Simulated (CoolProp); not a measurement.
A single-stage vapour-compression cycle with the fluid: evaporating at 216.15 K (dew point), condensing at 243.15 K (bubble point), superheat 10 K, subcooling 2 K, compressor efficiency 0.65, no pressure losses. The same conditions are run with several fluids, on thermodynamics alone (safety and materials aside).

The numbers come from the reference Helmholtz-energy equation of state of each fluid (propane: Lemmon 2009; R152A: Outcalt 1996; CHF3 (R23): Penoncello 2003; ethane: Bücker 2006; vinyl chloride: Thol 2022; R134a: Tillner-Roth 1994) in CoolProp.

```tsv
fluid	cooling COP	pressure ratio	discharge temperature (K)	refrigerating effect (kJ/kg)	volumetric capacity (kJ/m³)
propane	4.74	3.36	284.7	398	___
R152A	4.70	___	301.0	___	210
CHF3 (R23)	4.43	___	293.8	___	2750
ethane	4.48	2.50	286.4	390	___
vinyl chloride	4.62	4.40	___	360	136
R134a	4.73	___	286.5	212	224
```

Question: What belongs in the gaps?

Answer: 
- propane, volumetric capacity (kJ/m³): 476
- R152A, pressure ratio: 4.26
- R152A, refrigerating effect (kJ/kg): 326
- CHF3 (R23), pressure ratio: 2.83
- CHF3 (R23), refrigerating effect (kJ/kg): 191
- ethane, volumetric capacity (kJ/m³): 2890
- vinyl chloride, discharge temperature (K): 322.6
- R134a, pressure ratio: 4.38
